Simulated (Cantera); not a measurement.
**Ignition delay**

Mixture: 8.21 % C2H4, 22.4 % O2, 69.4 % N2, equivalence ratio 1.1, at 101000 Pa, adiabatic and at constant volume. Ignition delay is the time to a rise of 400 K.

Model: GRI-Mech 3.0 (53 species, 325 reactions), integrated in Cantera. GRI-Mech 3.0 was tuned for natural gas; its chemistry of ethylene as a main component is partial and can be far from experiment.

```
T0 (K)  delay (ms)
------  ----------
1173         0.810
1223         0.255
1273         0.122
1323        0.0746
1373        0.0516
1423        0.0383
```

| Property | Value |
|---|---|
| apparent activation energy between 1323 and 1423 K | 100 kJ/mol |
